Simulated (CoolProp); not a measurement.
A single-stage vapour-compression cycle with the fluid: evaporating at 271.15 K (dew point), condensing at 326.15 K (bubble point), superheat 8 K, subcooling 8 K, compressor efficiency 0.8, no pressure losses. The same conditions are run with several fluids, on thermodynamics alone (safety and materials aside).

Model: reference Helmholtz-energy equation of state of each fluid (R11: Jacobsen 1992; R1234yf: Lemmon 2022; R21: Platzer 1990; n-perfluoropentane: Gao 2022; R1234ze(E): Thol 2016; neopentane: Lemmon 2006), in CoolProp. The equations of Platzer and Polt are older, rougher fits.

| fluid | cooling COP | pressure ratio | discharge temperature (K) | refrigerating effect (kJ/kg) | volumetric capacity (kJ/m³) |
|---|---|---|---|---|---|
| R11 | … | … | 358.3 | 154 | 341 |
| R1234yf | 2.98 | 4.74 | 335.7 | 107 | 1700 |
| R21 | 3.43 | 6.62 | 379.4 | … | … |
| n-perfluoropentane | 2.82 | … | 326.1 | 56.5 | 195 |
| R1234ze(E) | 3.13 | 5.35 | 338.5 | 128 | 1340 |
| neopentane | 3.22 | … | 327.2 | 229 | … |

### Question
Some entries are withheld; supply them.

### Answer

- R11, cooling COP: 3.47
- R11, pressure ratio: 6.99
- R21, refrigerating effect (kJ/kg): 201
- R21, volumetric capacity (kJ/m³): 594
- n-perfluoropentane, pressure ratio: 8.21
- neopentane, pressure ratio: 5.88
- neopentane, volumetric capacity (kJ/m³): 481

The compression ends wet for: n-perfluoropentane.
